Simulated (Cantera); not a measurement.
Standard-state values (1 bar) from the NASA 1993 polynomials, evaluated with Cantera. Values are per mole of reaction as written; species without (g) are pure solids or liquids, kept so even where they would boil at 1 bar. VO: taken at fixed stoichiometry.

4 V2O3 + 2 NH3(g) ⇌ 8 VO + 2 NO2(g) + 3 H2(g), with ΔH° = 1581.2 kJ and ΔS° = 406.9 J/K at 300 K.

Q: How far is the shortcut ΔG° ≈ ΔH°(300 K) − T·ΔS°(300 K) from the full temperature-dependent value at 898, 998, 1098, 1198, 1298, 1398, 1498, 1598, 1698, 1798, 1898 K?

A: 
```
T (K)  shortcut (kJ)  full (kJ)  difference (kJ)  difference in log10 K
-----  -------------  ---------  ---------------  ---------------------
898           1215.8     1209.1              6.7                  -0.39
998           1175.2     1166.7              8.5                  -0.44
1098          1134.5     1124.1             10.4                  -0.49
1198          1093.8     1081.3             12.5                  -0.54
1298          1053.1     1038.4             14.7                  -0.59
1398          1012.4      995.4             17.0                  -0.63
1498           971.7      952.3             19.4                  -0.68
1598           931.0      909.1             21.9                  -0.72
1698           890.3      865.9             24.5                  -0.75
1798           849.6      822.6             27.1                  -0.79
1898           808.9      779.2             29.7                  -0.82
```
The shortcut ignores the heat-capacity change of the reaction.
